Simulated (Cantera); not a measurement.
Feed: 1 mol Si₃N₄, 0.19 mol CO₂, 54 mol N₂, at 75.0 Torr.

Cantera equilibrium calculation (NASA polynomials, part measured and part estimated; ideal gas, pure solids and liquids). Candidate condensed phases: C, Si, SiC, SiO₂, Si₂N₂O, Si₃N₄; 34 gas species. Mutual solubility and eutectic melting of coexisting phases are not modelled. Kinetics and transport are ignored.

Over these rows the condensed part is SiC(s) + Si₂N₂O(s) + Si₃N₄(s). Partial pressures as log10 of bar:

```csv
T (K),1000/T (1/K),log p SiO,log p N₂
1525,0.6557,-6.84,-1.00
1575,0.6349,-6.21,-1.00
1625,0.6154,?,-1.00
1675,0.5970,-5.08,-1.00
1725,0.5797,-4.56,-1.00
1775,0.5634,-4.07,-1.00
```

**Question.** Fit log p(SiO) = a + b·(1000/T) to the five rows, give the apparent enthalpy, and predict the row at 1625 K.

**Answer.** Means: 1000/T = 0.6061, log p = -5.352. Sxy = -0.176641, Sxx = 0.0058927, so b = -29.98 and a = -5.352 − (-29.98)×0.6061 = 12.82.
Apparent enthalpy: −19.145 × (-29.98) = 574 kJ/mol. With the condensed phases at unit activity, Si₂N₂O(s) = SiO(g) + 1/3 Si₃N₄(s) + 1/3 N₂(g) links this pressure to the main gases: over the six rows their terms move log p by +0.00 in all, so the slope is close to that reaction's ΔH°. The five rows lie within 0.01 of the line.
Prediction at 1625 K: 12.82 + (-29.98)×0.6154 = -5.63. The computed value is -5.63, 0.00 from the line.
